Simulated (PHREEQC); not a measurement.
PHREEQC input (ion-association model, phreeqc.dat):

```
SOLUTION 1
  temp 25
  units mg/kgw
  pH 3.02
  pe 8.4
  Na 562
  K 500
  Ca 155
  Mg 5.08
  Cl 356
  S(6) 1930 as SO4
  Fe(3) 0.362
  Al 48.4
  Zn 48
END
```

Output (species under 1e-12 mol/kgw left out):

```
Initial solution 1.

-----------------------------Solution composition------------------------------

	Elements           Molality       Moles

	Al                1.794e-03   1.794e-03
	Ca                3.867e-03   3.867e-03
	Cl                1.004e-02   1.004e-02
	Fe(3)             6.482e-06   6.482e-06
	K                 1.279e-02   1.279e-02
	Mg                2.090e-04   2.090e-04
	Na                2.445e-02   2.445e-02
	S(6)              2.009e-02   2.009e-02
	Zn                7.343e-04   7.343e-04

----------------------------Description of solution----------------------------

                                       pH  =   3.020
                                       pe  =   8.400
    Specific Conductance (µS/cm,  25°C)  = 4880
                        Density (g/cm³)  =   1.00014
                               Volume (L)  =   1.00346
                        Activity of water  =   0.999
                 Ionic strength (mol/kgw)  =   6.188e-02
                       Mass of water (kg)  =   1.000e+00
                 Total alkalinity (eq/kg)  =  -1.876e-03
                       Temperature (°C)  =  25.00
                  Electrical balance (eq)  =   3.895e-03
 Percent error, 100*(Cat-|An|)/(Cat+|An|)  =   4.48
                               Iterations  =   9
                                  Total H  = 1.110143e+02
                                  Total O  = 5.558658e+01

----------------------------Distribution of species----------------------------

                                               Log       Log       Log    mole V
   Species          Molality    Activity  Molality  Activity     Gamma  cm³/mol

   H+              1.130e-03   9.550e-04    -2.947    -3.020    -0.073      0.00
   OH-             1.329e-11   1.059e-11   -10.877   -10.975    -0.099     -3.84
   H2O             5.551e+01   9.988e-01     1.744    -0.001     0.000     18.07
Al            1.794e-03
   AlSO4+          1.295e-03   1.046e-03    -2.888    -2.980    -0.093     (0)
   Al(SO4)2-       2.587e-04   2.090e-04    -3.587    -3.680    -0.093     (0)
   Al+3            2.383e-04   5.238e-05    -3.623    -4.281    -0.658    -41.29
   AlOH+2          1.224e-06   5.442e-07    -5.912    -6.264    -0.352    -27.22
   AlHSO4+2        2.070e-07   8.859e-08    -6.684    -7.053    -0.369     (0)
   Al(OH)2+        5.463e-09   4.461e-09    -8.263    -8.351    -0.088     (0)
Ca            3.867e-03
   Ca+2            2.581e-03   1.153e-03    -2.588    -2.938    -0.350    -17.57
   CaSO4           1.276e-03   1.295e-03    -2.894    -2.888     0.006      7.50
   CaHSO4+         1.005e-05   8.127e-06    -4.998    -5.090    -0.092     (0)
Cl            1.004e-02
   Cl-             1.004e-02   8.031e-03    -1.998    -2.095    -0.097     18.28
   ZnCl+           4.999e-06   4.011e-06    -5.301    -5.397    -0.096    -13.97
   ZnCl2           3.326e-08   3.374e-08    -7.478    -7.472     0.006    102.03
   FeCl+2          2.980e-08   1.300e-08    -7.526    -7.886    -0.360     (0)
   FeCl2+          5.739e-10   4.664e-10    -9.241    -9.331    -0.090     (0)
   ZnCl3-          3.789e-10   3.040e-10    -9.422    -9.517    -0.096     16.71
   ZnOHCl          5.089e-11   5.162e-11   -10.293   -10.287     0.006     (0)
   ZnCl4-2         2.805e-12   1.224e-12   -11.552   -11.912    -0.360    146.18
Fe(3)         6.482e-06
   FeSO4+          4.568e-06   3.712e-06    -5.340    -5.430    -0.090     (0)
   FeOH+2          8.298e-07   3.620e-07    -6.081    -6.441    -0.360     (0)
   Fe(SO4)2-       6.342e-07   5.130e-07    -6.198    -6.290    -0.092     (0)
   Fe+3            2.439e-07   5.360e-08    -6.613    -7.271    -0.658     (0)
   Fe(OH)2+        1.535e-07   1.254e-07    -6.814    -6.902    -0.088     (0)
   FeCl+2          2.980e-08   1.300e-08    -7.526    -7.886    -0.360     (0)
   FeHSO4+2        2.218e-08   9.493e-09    -7.654    -8.023    -0.369     (0)
   FeCl2+          5.739e-10   4.664e-10    -9.241    -9.331    -0.090     (0)
   Fe2(OH)2+4      1.051e-10   3.527e-12    -9.979   -11.453    -1.474     (0)
   Fe(OH)3         1.665e-11   1.689e-11   -10.779   -10.772     0.006     (0)
K             1.279e-02
   K+              1.226e-02   9.786e-03    -1.912    -2.009    -0.098      9.19
   KSO4-           5.319e-04   4.343e-04    -3.274    -3.362    -0.088     34.31
Mg            2.090e-04
   Mg+2            1.251e-04   5.746e-05    -3.903    -4.241    -0.338    -21.26
   MgSO4           8.388e-05   8.508e-05    -4.076    -4.070     0.006      5.84
Na            2.445e-02
   Na+             2.370e-02   1.926e-02    -1.625    -1.715    -0.090     -1.18
   NaSO4-          7.467e-04   6.097e-04    -3.127    -3.215    -0.088     15.68
S(6)          2.009e-02
   SO4-2           1.456e-02   6.316e-03    -1.837    -2.200    -0.363     15.33
   AlSO4+          1.295e-03   1.046e-03    -2.888    -2.980    -0.093     (0)
   CaSO4           1.276e-03   1.295e-03    -2.894    -2.888     0.006      7.50
   NaSO4-          7.467e-04   6.097e-04    -3.127    -3.215    -0.088     15.68
   HSO4-           7.250e-04   5.864e-04    -3.140    -3.232    -0.092     40.48
   KSO4-           5.319e-04   4.343e-04    -3.274    -3.362    -0.088     34.31
   ZnSO4           2.709e-04   2.748e-04    -3.567    -3.561     0.006     21.71
   Al(SO4)2-       2.587e-04   2.090e-04    -3.587    -3.680    -0.093     (0)
   MgSO4           8.388e-05   8.508e-05    -4.076    -4.070     0.006      5.84
   Zn(SO4)2-2      3.296e-05   1.411e-05    -4.482    -4.851    -0.369    -11.86
   CaHSO4+         1.005e-05   8.127e-06    -4.998    -5.090    -0.092     (0)
   FeSO4+          4.568e-06   3.712e-06    -5.340    -5.430    -0.090     (0)
   Fe(SO4)2-       6.342e-07   5.130e-07    -6.198    -6.290    -0.092     (0)
   AlHSO4+2        2.070e-07   8.859e-08    -6.684    -7.053    -0.369     (0)
   FeHSO4+2        2.218e-08   9.493e-09    -7.654    -8.023    -0.369     (0)
Zn            7.343e-04
   Zn+2            4.254e-04   1.856e-04    -3.371    -3.731    -0.360    -24.80
   ZnSO4           2.709e-04   2.748e-04    -3.567    -3.561     0.006     21.71
   Zn(SO4)2-2      3.296e-05   1.411e-05    -4.482    -4.851    -0.369    -11.86
   ZnCl+           4.999e-06   4.011e-06    -5.301    -5.397    -0.096    -13.97
   ZnCl2           3.326e-08   3.374e-08    -7.478    -7.472     0.006    102.03
   ZnCl3-          3.789e-10   3.040e-10    -9.422    -9.517    -0.096     16.71
   ZnOH+           2.631e-10   2.128e-10    -9.580    -9.672    -0.092     (0)
   ZnOHCl          5.089e-11   5.162e-11   -10.293   -10.287     0.006     (0)
   ZnCl4-2         2.805e-12   1.224e-12   -11.552   -11.912    -0.360    146.18

------------------------------Saturation indices-------------------------------

  Phase               SI** log IAP   log K(298 K,   1 atm)

  Al(OH)3(a)       -6.02      4.78   10.80  Al(OH)3
  Alunite           0.27     -1.13   -1.40  KAl3(SO4)2(OH)6
  Fe(OH)3(a)       -3.10      1.79    4.89  Fe(OH)3
  Gibbsite         -3.33      4.78    8.11  Al(OH)3
  Goethite          2.79      1.79   -1.00  FeOOH
  Gypsum           -0.56     -5.14   -4.58  CaSO4:2H2O
  H2(g)           -22.89    -25.99   -3.10  H2
  H2O(g)           -1.50     -0.00    1.50  H2O
  Halite           -5.38     -3.81    1.57  NaCl
  Hematite          7.58      3.58   -4.01  Fe2O3
  Jarosite-K       -0.89    -10.10   -9.21  KFe3(SO4)2(OH)6
  O2(g)           -37.51    -40.40   -2.89  O2
  Sylvite          -5.00     -4.10    0.90  KCl
  Zn(OH)2(e)       -9.19      2.31   11.50  Zn(OH)2

**For a gas, SI = log10(fugacity). Fugacity = pressure * phi / 1 atm.
  For ideal gases, phi = 1.
```

Precipitation was switched off in this run. Examples of supersaturated solids here: Hematite (slow to form), Goethite (slow to form). Others may be too. Species that the database lacks are ignored. Rows of some solids may be left out of the saturation table.
